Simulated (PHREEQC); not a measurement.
Part of a PHREEQC output (ion-association model, phreeqc.dat) (species under 1e-09 mol/kgw left out):

```
Initial solution 1.

-----------------------------Solution composition------------------------------

	Elements           Molality       Moles

	Cl                5.600e-03   5.600e-03
	N(5)              2.009e-02   2.009e-02
	Pb                2.800e-03   2.800e-03
	Zn                1.000e-02   1.000e-02

----------------------------Description of solution----------------------------

                                       pH  =   4.112      Charge balance
                                       pe  =   4.000
    Specific Conductance (µS/cm,  35°C)  = 3334
                        Density (g/cm³)  =   0.99628
                               Volume (L)  =   1.00642
                        Activity of water  =   0.999
                 Ionic strength (mol/kgw)  =   3.709e-02
                       Mass of water (kg)  =   1.000e+00
                 Total alkalinity (eq/kg)  =  -8.900e-05
                       Temperature (°C)  =  35.00
                  Electrical balance (eq)  =   2.515e-13
 Percent error, 100*(Cat-|An|)/(Cat+|An|)  =   0.00
                               Iterations  =   6
                                  Total H  = 1.110125e+02
                                  Total O  = 5.556648e+01

----------------------------Distribution of species----------------------------

                                               Log       Log       Log    mole V
   Species          Molality    Activity  Molality  Activity     Gamma  cm³/mol

   H+              8.954e-05   7.734e-05    -4.048    -4.112    -0.064      0.00
   H2O             5.551e+01   9.994e-01     1.744    -0.000     0.000     18.12
Cl            5.600e-03
   Cl-             5.209e-03   4.327e-03    -2.283    -2.364    -0.081     18.42
   PbCl+           2.817e-04   2.354e-04    -3.550    -3.628    -0.078      8.38
   ZnCl+           1.055e-04   8.777e-05    -3.977    -4.057    -0.080     -5.34
   PbCl2           1.336e-06   1.347e-06    -5.874    -5.871     0.004     35.68
   ZnCl2           4.099e-07   4.134e-07    -6.387    -6.384     0.004     84.94
   ZnOHCl          9.029e-09   9.106e-09    -8.044    -8.041     0.004     (0)
   PbCl3-          5.883e-09   4.915e-09    -8.230    -8.308    -0.078     67.14
   ZnCl3-          2.556e-09   2.127e-09    -8.592    -8.672    -0.080     17.65
N(5)          2.009e-02
   NO3-            1.978e-02   1.630e-02    -1.704    -1.788    -0.084     30.47
   PbNO3+          3.102e-04   2.592e-04    -3.508    -3.586    -0.078     (0)
Pb            2.800e-03
   Pb+2            2.206e-03   1.075e-03    -2.656    -2.969    -0.312    -15.18
   PbNO3+          3.102e-04   2.592e-04    -3.508    -3.586    -0.078     (0)
   PbCl+           2.817e-04   2.354e-04    -3.550    -3.628    -0.078      8.38
   PbCl2           1.336e-06   1.347e-06    -5.874    -5.871     0.004     35.68
   PbOH+           3.242e-07   2.708e-07    -6.489    -6.567    -0.078     (0)
   Pb2OH+3         3.286e-08   6.518e-09    -7.483    -8.186    -0.703     (0)
   PbCl3-          5.883e-09   4.915e-09    -8.230    -8.308    -0.078     67.14
Zn            1.000e-02
   Zn+2            9.894e-03   4.919e-03    -2.005    -2.308    -0.303    -25.52
   ZnCl+           1.055e-04   8.777e-05    -3.977    -4.057    -0.080     -5.34
   ZnCl2           4.099e-07   4.134e-07    -6.387    -6.384     0.004     84.94
   ZnOH+           1.738e-07   1.452e-07    -6.760    -6.838    -0.078     (0)
   ZnOHCl          9.029e-09   9.106e-09    -8.044    -8.041     0.004     (0)
   ZnCl3-          2.556e-09   2.127e-09    -8.592    -8.672    -0.080     17.65

------------------------------Saturation indices-------------------------------

  Phase               SI** log IAP   log K(308 K,   1 atm)

  H2(g)           -16.29    -19.42   -3.12  H2
  H2O(g)           -1.26     -0.00    1.26  H2O
  O2(g)           -47.47    -50.43   -2.96  O2
  Pb(OH)2          -2.56      5.25    7.82  Pb(OH)2
  Zn(OH)2(e)       -5.59      5.91   11.50  Zn(OH)2

**For a gas, SI = log10(fugacity). Fugacity = pressure * phi / 1 atm.
  For ideal gases, phi = 1.
```

### Question
What share of the N does its main species hold, and what mean charge does dissolved N carry?

### Answer
NO3- holds 98 % of the N; over all its species the charge per N is -0.97.

No solid was allowed to form. Rows of some solids may be left out of the saturation table. The pe isn't typed and stays at its default of 4, so the indices of metals, sulfur and redox gases mean little. Solids whose constants lack an enthalpy keep their 25 °C log K in the table.
